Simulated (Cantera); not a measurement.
Input (Python, Cantera):

```python
import numpy as np
import cantera as ct

gas = ct.Solution("gri30.yaml")
gas.TPX = 1200, 500000, {'C2H4': 0.0063, 'O2': 0.059, 'N2': 1}
reactor = ct.IdealGasConstPressureReactor(gas, energy="off", clone=False)
net = ct.ReactorNet([reactor])
net.rtol, net.atol = 1e-08, 1e-18
show = ['C2H4', 'O2', 'HCO', 'H2O2', 'C2H2']
times = np.geomspace(0.0009, 5, 15)

steps = ct.SolutionArray(gas, extra=["t"])
rows = []
print(f"{'t/s':>10s}{'T/K':>9s}{'P/Pa':>11s}" + "".join(f"{s:>11s}" for s in show))
for t in times:
    while net.time < t:
        t_next = net.step()
        steps.append(gas.state, t=t_next)
    rows.append([np.interp(t, steps.t, y) for y in (steps.T, steps.P, *steps(*show).X.T)])
    print(f"{t:10.3e}{rows[-1][0]:9.1f}{rows[-1][1]:11.4g}" + "".join(f"{x:11.3e}" for x in rows[-1][2:]))
rate = np.gradient(steps.T, steps.t)
print("integrator steps:", len(steps.t))
if steps.T.max() > steps.T[0] + 200:
    print(f"time of steepest temperature rise: {steps.t[rate.argmax()]:.4e} s")
gas.TPX = 1200, 500000, {'C2H4': 0.0063, 'O2': 0.059, 'N2': 1}
gas.equilibrate("TP")
print(f"equilibrium (TP): T = {gas.T:.1f} K  " + "  ".join(f"{s} {gas[s].X[0]:.3e}" for s in show))
```

It prints:

```
       t/s      T/K       P/Pa       C2H4         O2        HCO       H2O2       C2H2
 9.000e-04   1200.0      5e+05  5.913e-03  5.538e-02  5.220e-11  3.106e-10  1.082e-07
 1.666e-03   1200.0      5e+05  6.163e-04  4.501e-02  1.028e-07  2.682e-05  3.809e-05
 3.085e-03   1200.0      5e+05  7.123e-07  4.174e-02  8.335e-10  2.224e-06  1.753e-08
 5.711e-03   1200.0      5e+05  1.990e-11  4.074e-02  4.595e-11  1.054e-06  6.080e-11
 1.057e-02   1200.0      5e+05  1.603e-15  3.976e-02  1.478e-11  6.784e-07  3.301e-12
 1.957e-02   1200.0      5e+05  2.415e-19  3.882e-02  4.115e-12  3.517e-07  1.728e-13
 3.623e-02   1200.0      5e+05  1.559e-20  3.815e-02  6.534e-13  1.228e-07  1.690e-14
 6.708e-02   1200.0      5e+05  2.296e-21  3.781e-02  6.067e-14  2.654e-08  4.221e-15
 1.242e-01   1200.0      5e+05  4.841e-22  3.769e-02  3.534e-15  3.888e-09  1.976e-15
 2.299e-01   1200.0      5e+05  6.200e-23  3.765e-02  9.899e-17  8.000e-10  9.689e-16
 4.256e-01   1200.0      5e+05  2.199e-24  3.764e-02  8.022e-19  3.666e-10  2.677e-16
 7.880e-01   1200.0      5e+05  5.553e-26  3.764e-02  4.470e-21  2.184e-10  3.945e-17
 1.459e+00   1200.0      5e+05  1.569e-26  3.764e-02  5.441e-23  1.642e-10  1.488e-17
 2.701e+00   1200.0      5e+05  1.477e-26  3.764e-02  3.089e-23  1.326e-10  1.375e-17
 5.000e+00   1200.0      5e+05  1.481e-26  3.764e-02  2.975e-23  1.235e-10  1.358e-17
integrator steps: 2242
equilibrium (TP): T = 1200.0 K  C2H4 2.464e-60  O2 3.760e-02  HCO 2.830e-23  H2O2 1.229e-10  C2H2 1.174e-52
```

Detailed kinetics in Cantera: GRI-Mech 3.0 (53 species, 325 reactions). GRI-Mech 3.0 was tuned for natural gas; its chemistry of ethylene as a main component is partial and can be far from experiment. The temperature is held fixed by assumption; the heat of reaction is taken as removed at once.
